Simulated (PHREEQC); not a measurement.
PHREEQC input (ion-association model, wateq4f.dat):

```
SOLUTION 1
  temp 90
  units mmol/kgw
  pH 7 charge
  F 29
  Ag 29
  Cl 4.3
  Na 4.3
  N(5) 17.2
  Cu(2) 8.6
END
```

Output (species under 1e-10 mol/kgw left out):

```
Initial solution 1.

-----------------------------Solution composition------------------------------

	Elements           Molality       Moles

	Ag                2.900e-02   2.900e-02
	Cl                4.300e-03   4.300e-03
	Cu(2)             8.600e-03   8.600e-03
	F                 2.900e-02   2.900e-02
	N(5)              1.720e-02   1.720e-02
	Na                4.300e-03   4.300e-03

----------------------------Description of solution----------------------------

                                       pH  =   4.903      Charge balance
                                       pe  =   4.000
                        Activity of water  =   0.999
                 Ionic strength (mol/kgw)  =   4.888e-02
                       Mass of water (kg)  =   1.000e+00
                 Total alkalinity (eq/kg)  =   3.399e-16
                       Temperature (°C)  =  90.00
                  Electrical balance (eq)  =   3.495e-16
 Percent error, 100*(Cat-|An|)/(Cat+|An|)  =   0.00
                               Iterations  =  11
                                  Total H  = 1.110155e+02
                                  Total O  = 5.555933e+01

----------------------------Distribution of species----------------------------

                                               Log       Log       Log    mole V
   Species          Molality    Activity  Molality  Activity     Gamma  cm³/mol

   H+              1.492e-05   1.249e-05    -4.826    -4.903    -0.077      0.00
   OH-             3.757e-08   2.968e-08    -7.425    -7.528    -0.102     (0)
   H2O             5.551e+01   9.986e-01     1.744    -0.001     0.000     18.66
Ag            2.900e-02
   Ag+             2.459e-02   1.965e-02    -1.609    -1.707    -0.097     (0)
   AgCl            3.817e-03   3.861e-03    -2.418    -2.413     0.005     (0)
   AgF             3.771e-04   3.814e-04    -3.424    -3.419     0.005     (0)
   AgNO3           1.334e-04   1.349e-04    -3.875    -3.870     0.005     (0)
   AgCl2-          7.849e-05   6.273e-05    -4.105    -4.203    -0.097     (0)
   AgCl3-2         1.251e-07   5.104e-08    -6.903    -7.292    -0.389     (0)
   AgOH            1.554e-09   1.571e-09    -8.809    -8.804     0.005     (0)
   AgCl4-3         1.510e-10   2.008e-11    -9.821   -10.697    -0.876     (0)
Cl            4.300e-03
   AgCl            3.817e-03   3.861e-03    -2.418    -2.413     0.005     (0)
   Cl-             2.996e-04   2.370e-04    -3.524    -3.625    -0.102     (0)
   AgCl2-          7.849e-05   6.273e-05    -4.105    -4.203    -0.097     (0)
   CuCl+           2.566e-05   2.041e-05    -4.591    -4.690    -0.099     (0)
   AgCl3-2         1.251e-07   5.104e-08    -6.903    -7.292    -0.389     (0)
   CuCl2           4.574e-09   4.625e-09    -8.340    -8.335     0.005     (0)
   AgCl4-3         1.510e-10   2.008e-11    -9.821   -10.697    -0.876     (0)
Cu(2)         8.600e-03
   Cu+2            5.329e-03   2.345e-03    -2.273    -2.630    -0.357     (0)
   CuF+            1.734e-03   1.386e-03    -2.761    -2.858    -0.097     (0)
   Cu2(OH)2+2      7.540e-04   3.076e-04    -3.123    -3.512    -0.389     (0)
   CuCl+           2.566e-05   2.041e-05    -4.591    -4.690    -0.099     (0)
   CuOH+           2.357e-06   1.875e-06    -5.628    -5.727    -0.099     (0)
   Cu(OH)2         3.096e-07   3.131e-07    -6.509    -6.504     0.005     (0)
   CuCl2           4.574e-09   4.625e-09    -8.340    -8.335     0.005     (0)
F             2.900e-02
   F-              2.521e-02   1.991e-02    -1.598    -1.701    -0.102     (0)
   CuF+            1.734e-03   1.386e-03    -2.761    -2.858    -0.097     (0)
   HF              1.353e-03   1.368e-03    -2.869    -2.864     0.005     (0)
   AgF             3.771e-04   3.814e-04    -3.424    -3.419     0.005     (0)
   HF2-            1.426e-04   1.127e-04    -3.846    -3.948    -0.102     (0)
   NaF             3.873e-05   3.917e-05    -4.412    -4.407     0.005     (0)
   H2F2            3.586e-07   3.626e-07    -6.445    -6.441     0.005     (0)
N(5)          1.720e-02
   NO3-            1.707e-02   1.338e-02    -1.768    -1.873    -0.106     (0)
   AgNO3           1.334e-04   1.349e-04    -3.875    -3.870     0.005     (0)
Na            4.300e-03
   Na+             4.261e-03   3.418e-03    -2.370    -2.466    -0.096     (0)
   NaF             3.873e-05   3.917e-05    -4.412    -4.407     0.005     (0)

------------------------------Saturation indices-------------------------------

  Phase               SI** log IAP   log K(363 K,   1 atm)

  Ag2O             -4.82      6.39   11.21  Ag2O
  AgF:4H2O         -4.52     -3.41    1.11  AgF:4H2O
  AgMetal           4.49     -5.71  -10.20  Ag
  Atacamite         0.94      5.82    4.89  Cu2(OH)3Cl
  Cerargyrite       2.36     -5.33   -7.70  AgCl
  Cu(OH)2           0.54      7.18    6.64  Cu(OH)2
  Cu2(OH)3NO3       0.61      7.58    6.96  Cu2(OH)3NO3
  CuF2             -3.66     -6.03   -2.37  CuF2
  CuF2:2H2O        -1.00     -6.03   -5.03  CuF2:2H2O
  H2(g)           -17.81    -21.19   -3.38  H2
  H2O(g)           -0.13     -0.00    0.13  H2O
  Halite           -7.79     -6.09    1.70  NaCl
  Melanothallite  -11.99     -9.88    2.11  CuCl2
  O2(g)           -29.67    -32.78   -3.11  O2
  Tenorite          1.56      7.18    5.62  CuO

**For a gas, SI = log10(fugacity). Fugacity = pressure * phi / 1 atm.
  For ideal gases, phi = 1.
```

No solid was allowed to form. Saturation is exceeded, for instance for Cerargyrite, Cu(OH)2; the values hold only as long as no solid forms. Away from 25 °C the constants follow the database's enthalpies or fits; those with neither stay at their 25 °C values. Rows of some solids may be left out of the saturation table. The pe isn't typed and stays at its default of 4, so the indices of metals, sulfur and redox gases mean little. Solids whose constants lack an enthalpy keep their 25 °C log K in the table.
